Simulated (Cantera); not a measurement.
Cantera run:

```python
import numpy as np
import cantera as ct

gas_names = """
    O2 B2O3 VO2 H2 H2O TaO2
""".split()
cond_names = """
    Ba(cr) Ba(L) BaO(s) BaO(L) Zr(a) Zr(b) Zr(L) ZrO2(a) ZrO2(b) ZrO2(L) B(b) B(L) V(cr) V(L) Mg(cr)
    Mg(L) MgO(s) MgO(L) Ta(cr) Ta(L)
""".split()


def load(file, names, dense=False):
    # The tables refer to 1 bar. Condensed volumes are neglected.
    table = {s.name: s for s in ct.Species.list_from_file(file)}
    out = []
    for n in names:
        d = dict(table[n].input_data)
        d["thermo"] = dict(d["thermo"], **{"reference-pressure": 1e5})
        if dense:
            d["equation-of-state"] = {"model": "constant-volume", "density": "1e6 g/cm^3"}
        out.append(ct.Species.from_dict(d))
    return out


species = {s.name: s for s in load("nasa_gas.yaml", gas_names) + load("nasa_condensed.yaml", cond_names)}
# Each term lists the table entries of one substance; the one whose range holds T is used.
reactions = {
    '2 Ba + O2(g) = 2 BaO':
        [(-2, ['Ba(cr)', 'Ba(L)']), (-1, ['O2']), (2, ['BaO(s)', 'BaO(L)'])],
    'Zr + O2(g) = ZrO2':
        [(-1, ['Zr(a)', 'Zr(b)', 'Zr(L)']), (-1, ['O2']), (1, ['ZrO2(a)', 'ZrO2(b)', 'ZrO2(L)'])],
    '1.333 B + O2(g) = 0.6667 B2O3(g)':
        [(-1.3333333333333333, ['B(b)', 'B(L)']), (-1, ['O2']), (0.6666666666666666, ['B2O3'])],
    'V + O2(g) = VO2(g)':
        [(-1, ['V(cr)', 'V(L)']), (-1, ['O2']), (1, ['VO2'])],
    '2 H2(g) + O2(g) = 2 H2O(g)':
        [(-2, ['H2']), (-1, ['O2']), (2, ['H2O'])],
    '2 Mg + O2(g) = 2 MgO':
        [(-2, ['Mg(cr)', 'Mg(L)']), (-1, ['O2']), (2, ['MgO(s)', 'MgO(L)'])],
    'Ta + O2(g) = TaO2(g)':
        [(-1, ['Ta(cr)', 'Ta(L)']), (-1, ['O2']), (1, ['TaO2'])],
}


def pick(names, T):
    return next(species[n] for n in names if species[n].thermo.min_temp <= T <= species[n].thermo.max_temp)


results = []
for label, terms in reactions.items():
    print(label)
    print("     T/K   dH/kJ  dS/(J/K)   dG/kJ   log10 K")
    for T in [448, 598, 748, 898, 1048, 1198, 1348, 1498, 1648]:
        used = [(nu, pick(names, T)) for nu, names in terms]
        dH = sum(nu * s.thermo.h(T) for nu, s in used) / 1e6
        dS = sum(nu * s.thermo.s(T) for nu, s in used) / 1e3
        dG = dH - T * dS / 1e3
        logK = -dG * 1e6 / (ct.gas_constant * T * np.log(10))
        results.append((label, T, dH, dS, dG, logK, [s.name for _, s in used]))
        print(f"{T:8g} {dH:8.1f} {dS:8.1f} {dG:8.1f} {logK:8.2f}")
```

Result:

```
2 Ba + O2(g) = 2 BaO
     T/K   dH/kJ  dS/(J/K)   dG/kJ   log10 K
     448  -1094.8   -181.8  -1013.3   118.15
     598  -1093.4   -179.1   -986.3    86.15
     748  -1092.4   -177.7   -959.6    67.01
     898  -1091.9   -177.0   -933.0    54.27
    1048  -1107.6   -192.7   -905.7    45.14
    1198  -1107.5   -192.6   -876.8    38.23
    1348  -1107.1   -192.3   -847.9    32.86
    1498  -1106.4   -191.8   -819.1    28.56
    1648  -1105.5   -191.2   -790.4    25.05
Zr + O2(g) = ZrO2
     T/K   dH/kJ  dS/(J/K)   dG/kJ   log10 K
     448  -1096.6   -191.3  -1010.9   117.86
     598  -1095.0   -188.3   -982.4    85.81
     748  -1093.4   -185.8   -954.4    66.64
     898  -1091.8   -183.9   -926.6    53.90
    1048  -1090.3   -182.4   -899.2    44.82
    1198  -1092.6   -184.4   -871.7    38.01
    1348  -1090.6   -182.8   -844.2    32.71
    1498  -1082.7   -177.4   -816.9    28.49
    1648  -1081.6   -176.7   -790.4    25.05
1.333 B + O2(g) = 0.6667 B2O3(g)
     T/K   dH/kJ  dS/(J/K)   dG/kJ   log10 K
     448   -557.4    -24.0   -546.7    63.74
     598   -557.8    -24.8   -543.0    47.43
     748   -558.4    -25.6   -539.2    37.66
     898   -559.0    -26.3   -535.3    31.14
    1048   -559.6    -27.0   -531.3    26.48
    1198   -560.3    -27.6   -527.2    22.99
    1348   -561.0    -28.2   -523.1    20.27
    1498   -561.8    -28.7   -518.8    18.09
    1648   -562.7    -29.3   -514.4    16.31
V + O2(g) = VO2(g)
     T/K   dH/kJ  dS/(J/K)   dG/kJ   log10 K
     448   -234.0     27.4   -246.3    28.72
     598   -235.2     25.2   -250.2    21.86
     748   -236.3     23.5   -253.9    17.73
     898   -237.5     22.1   -257.3    14.97
    1048   -238.8     20.7   -260.5    12.98
    1198   -240.4     19.3   -263.5    11.49
    1348   -242.2     17.9   -266.3    10.32
    1498   -244.2     16.5   -268.9     9.37
    1648   -246.5     15.0   -271.2     8.60
2 H2(g) + O2(g) = 2 H2O(g)
     T/K   dH/kJ  dS/(J/K)   dG/kJ   log10 K
     448   -486.7    -97.0   -443.2    51.67
     598   -489.5   -102.5   -428.2    37.40
     748   -492.1   -106.3   -412.5    28.81
     898   -494.3   -109.1   -396.3    23.05
    1048   -496.3   -111.2   -379.8    18.93
    1198   -497.9   -112.6   -363.0    15.83
    1348   -499.3   -113.7   -346.0    13.41
    1498   -500.4   -114.5   -328.9    11.47
    1648   -501.3   -115.0   -311.7     9.88
2 Mg + O2(g) = 2 MgO
     T/K   dH/kJ  dS/(J/K)   dG/kJ   log10 K
     448  -1202.4   -216.2  -1105.5   128.90
     598  -1201.5   -214.6  -1073.2    93.74
     748  -1200.6   -213.2  -1041.2    72.71
     898  -1200.0   -212.5  -1009.2    58.70
    1048  -1216.9   -230.7   -975.1    48.60
    1198  -1216.9   -230.7   -940.5    41.01
    1348  -1216.8   -230.6   -905.9    35.10
    1498  -1216.5   -230.4   -871.3    30.38
    1648  -1216.1   -230.2   -836.8    26.52
Ta + O2(g) = TaO2(g)
     T/K   dH/kJ  dS/(J/K)   dG/kJ   log10 K
     448   -202.2     30.0   -215.6    25.14
     598   -203.2     27.9   -219.9    19.21
     748   -204.2     26.5   -224.0    15.64
     898   -205.2     25.3   -227.9    13.26
    1048   -206.3     24.2   -231.6    11.54
    1198   -207.4     23.2   -235.1    10.25
    1348   -208.6     22.2   -238.5     9.24
    1498   -209.9     21.3   -241.8     8.43
    1648   -211.2     20.5   -245.0     7.76
```

Cantera with NASA thermochemical tables; ideal gases at 1 bar, condensed phases pure. Condensed species are held in their standard states even where they would react or evaporate.
